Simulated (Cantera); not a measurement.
Input: 1 mol CF4, 0.19 mol CH4, 0.09 mol H2, equilibrated at 2502 °C and 100000 Pa.

Equilibrium computed with Cantera from the NASA thermochemical tables; the gas is ideal and each condensed phase is pure. Candidate condensed phases: C, C6H6, C7H8, C8H18; 95 gas species. The tables' values for C2F4 are old estimates; treat these amounts as uncertain. Gases not in the tables: C2F6 and larger saturated fluorocarbons. Kinetics and transport are ignored.

Base state: HF 0.396, CF2 0.342, F 0.131, CF4 0.0998, CF3 0.0219, CF 0.00911, C2F2 9.62e-5, H 6.76e-5 (mole fractions); condensed: C(graphite).

Question: What changes in the equilibrium state with this change: temperature from 2502 °C to 1852 °C?

Answer: 
| species | before | after |
|---|---|---|
| HF | 0.396 | 0.544 |
| CF4 | 0.0998 | 0.430 |
| CF2 | 0.342 | 0.0193 |
| F | 0.131 | 0.00281 |
| CF3 | 0.0219 | 0.00341 |
| C3 | 2.31e-5 | <1e-9 |
| CF | 0.00911 | 2.33e-5 |
| C2F2 | 9.62e-5 | 3.30e-7 |
| H | 6.76e-5 | 1.69e-6 |
| C(graphite), mol | 0.0668 | 0.408 |
